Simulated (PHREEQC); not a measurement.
0.12 g of hydrous ferric oxide (600 m²/g; 0.2 weak and 0.005 strong sites per Fe, Dzombak-Morel constants, diffuse double layer) in 1 kg of water with 0.01 mol/kgw of an inert sodium salt and 0.00021 mol/kgw NiCl2 and 3.2e-05 mol/kgw CdCl2, at 25 °C; the pH is set by adding NaOH or the inert anion's acid. Oxygen is held at 0.21 atm. No CO2 enters from the air. No solid was allowed to form.

Base run: PHREEQC, ion-association model, wateq4f.dat. Each further column changes one thing. The table gives Ni sorbed (%).

| pH | base | no electrostatic term (-no_edl) | background salt from 0.01 to 0.001 mol/kgw | oxide from 0.12 to 0.6 g/kgw | 3.8e-05 mol/kgw Na2SO4 added |
|---|---|---|---|---|---|
| 4 | 0.0 | 0.0 | 0.0 | 0.0 | 0.0 |
| 4.5 | 0.0 | 0.1 | 0.0 | 0.1 | 0.0 |
| 5 | 0.2 | 0.5 | 0.1 | 0.9 | 0.3 |
| 5.5 | 1.0 | 2.0 | 0.9 | 4.7 | 1.3 |
| 6 | 2.6 | 5.1 | 2.6 | 12.7 | 3.0 |
| 6.5 | 6.2 | 19.6 | 6.3 | 27.2 | 7.1 |
| 7.5 | 35.6 | 78.9 | 35.7 | 89.8 | 36.5 |
| 8 | 49.7 | 90.7 | 49.2 | 98.5 | 50.1 |
| 8.5 | 57.6 | 95.5 | 56.5 | 99.8 | 57.7 |
| 9 | 60.6 | 97.2 | 59.2 | 100.0 | 60.7 |
| 9.5 | 60.1 | 96.8 | 58.5 | 100.0 | 60.2 |
| 10 | 56.2 | 90.8 | 55.0 | 100.0 | 56.2 |

In at least one series the solution becomes supersaturated in solids that the run did not let form, among them Cd(OH)2, Ni(OH)2.
